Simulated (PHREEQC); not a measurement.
Predominance of As at 40 °C: total As 0.0004 mol/kgw, Cl 0.023, in an inert sodium salt; pH is set by adding NaOH or an inert acid, and the ionic strength runs from 0.17 to 0.63 mol/kgw over the map. No CO2 enters from the air. The second axis is pe, inside the stability field of water, with full redox equilibrium. The run lets Arsenolite, As_native precipitate or redissolve, and no other solid.  Each point names the form that holds most of the As.

The numbers come from PHREEQC with the ion-association model, wateq4f.dat.

Q: At pe = -10, how does the predominant form change with pH (grid from 11 to 13, step 1)?

A: As_native (solid) at pH 11; H2AsO3- at pH 12; AsO4-3 at pH 13.

Q: At pe = 15, how does the predominant form change with pH (grid from 1 to 4, step 1)?

A: H3AsO4 (aq) at pH 1 to 2; H2AsO4- at pH 3 to 4.

Phases and species missing from the database can't appear, and slow reactions may keep a real system off this map. Constants without temperature data keep their 25 °C values here. Bromine and chlorine redox is not in the database.
